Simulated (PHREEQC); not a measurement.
A solution holds 0.0057 mol/kgw CdCl2, 0.033 mol/kgw CuCl2, 0.011 mol/kgw NaHCO3 and 0.0068 mol/kgw KBr, at 55 °C. Closed to the air; pH follows from the charge balance.

The numbers come from PHREEQC with the ion-association model, wateq4f.dat.

Task: Give the saturation index SI = log(IAP/K) of CdOHCl (CdOHCl), Atacamite (Cu2(OH)3Cl), Otavite (CdCO3), Tenorite (CuO), before anything precipitates. Which could form?

Result: CdOHCl -2.36; Atacamite +4.13; Otavite +0.72; Tenorite +1.79. Supersaturated: Atacamite, Otavite, Tenorite. (pH 5.27.)

At this temperature some constants are extrapolated from 25 °C, and those without enthalpy data are left unchanged.
